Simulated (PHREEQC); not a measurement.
Model water analysis in mmol/kgw, 35 °C, pH 6.45, pe -1.5: Na 32.7; K 5.33; Ca 23.7; Mg 10.1; Cl 106; S(6) 0.43; Alkalinity (meq/kgw) 0.353; Sr 1.29; F 0.0254; Fe(2) 0.886.

Valence states are taken as typed.

Model: ion-association model, wateq4f.dat, run in PHREEQC.

| quantity | before | after |
|---|---|---|
| Fe+2 (mol/kgw) | 0.000830 | 0.00307 |
| HCO3- (mol/kgw) | 0.000289 | 0.000869 |
| SO4-2 (mol/kgw) | 0.000213 | 0.000649 |
| CO2 (mol/kgw) | 0.000155 | 0.000380 |
| CaSO4 (mol/kgw) | 0.000118 | 0.000550 |
| MgSO4 (mol/kgw) | 7.31e-5 | 0.000366 |
| SI of Siderite (FeCO3) | -0.04 | +0.78 |
| SI of Celestite (SrSO4) | -0.85 | -0.15 |

**Question.** Which change was made?
(A) all concentrations times 4 at the same typed pH
(B) pH from 6.45 to 6.15 at the same alkalinity
(C) pH from 6.45 to 6.75 at the same alkalinity
(D) F from 0.0254 to 0.0762 mmol/kgw

**Answer.** A, all concentrations times 4 at the same typed pH

This is a speciation only: nothing precipitates in the calculation. Some of these states are supersaturated (in Siderite, for instance). Fluoro complexes past AlF4- and FeF3 are missing from the database.
